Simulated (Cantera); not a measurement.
A perfectly stirred reactor is fed with C₂H₄ : O₂ : N₂ = 0.012 : 0.017 : 1 (molar parts), equivalence ratio 2.1, at 0.900 bar; it is held at 1325 K, and followed from long to short residence time.

Cantera simulation using GRI-Mech 3.0 (53 species, 325 reactions); the numbers are that mechanism's predictions, not measurements. GRI-Mech 3.0 was tuned for natural gas; its chemistry of ethylene as a main component is partial and can be far from experiment.

Question: What does this change do: pressure from 0.900 bar to 14.0 bar?

Answer: 
| quantity | before | after |
|---|---|---|
| x(C₂H₄) at τ = 0.720 s | 0.000286 | 0.000599 |
| x(O₂) at τ = 0.720 s | 0.000507 | 0.000253 |
| x(CH₂) at τ = 0.720 s | 4.09e-8 | 1.26e-9 |
| x(CO) at τ = 0.720 s | 0.0127 | 0.0118 |
| x(H) at τ = 0.720 s | 9.28e-6 | 4.34e-7 |
| x(C₂H₄) at τ = 14.0 ms | 0.00141 | 0.00156 |
| x(O₂) at τ = 14.0 ms | 0.00272 | 0.00146 |
| x(CH₂) at τ = 14.0 ms | 7.10e-7 | 2.04e-8 |
| x(CO) at τ = 14.0 ms | 0.0134 | 0.0133 |
| x(H) at τ = 14.0 ms | 5.20e-5 | 2.96e-6 |
The pressure lies above the range GRI-Mech 3.0 was tuned for (to about 10 atm).
